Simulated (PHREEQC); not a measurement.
0.67 mol of Quartz (SiO2) reacts with 1 kg of water at 80 °C by the database's rate law, with 1.4 m² per mol, salt factor 1. O2 is buffered at 0.21 atm. CO2 is held at log p = -1.5 (atm). Precipitation was switched off in this run.

Base run: PHREEQC, ion-association model, phreeqc.dat. Each further column changes one thing. The table gives dissolved Si (mol/kgw).

```json
[
 {"time (s)": "200000", "base": "1.09e-6", "surface area ten times larger": "1.08e-5", "temperature from 80 to 95 °C": "3.78e-6"},
 {"time (s)": "502000", "base": "2.72e-6", "surface area ten times larger": "2.66e-5", "temperature from 80 to 95 °C": "9.45e-6"},
 {"time (s)": "1260000", "base": "6.80e-6", "surface area ten times larger": "6.41e-5", "temperature from 80 to 95 °C": "2.35e-5"},
 {"time (s)": "3170000", "base": "1.69e-5", "surface area ten times larger": "0.000146", "temperature from 80 to 95 °C": "5.76e-5"},
 {"time (s)": "7960000", "base": "4.15e-5", "surface area ten times larger": "0.000291", "temperature from 80 to 95 °C": "0.000136"},
 {"time (s)": "1.26e7", "base": "6.41e-5", "surface area ten times larger": "0.000375", "temperature from 80 to 95 °C": "0.000203"},
 {"time (s)": "3.17e7", "base": "0.000146", "surface area ten times larger": "0.000488", "temperature from 80 to 95 °C": "0.000407"},
 {"time (s)": "7.96e7", "base": "0.000291", "surface area ten times larger": "0.000505", "temperature from 80 to 95 °C": "0.000628"},
 {"time (s)": "2.00e8", "base": "0.000446", "surface area ten times larger": "0.000505", "temperature from 80 to 95 °C": "0.000712"}
]
```

Away from 25 °C the constants follow the database's enthalpies or fits; those with neither stay at their 25 °C values.
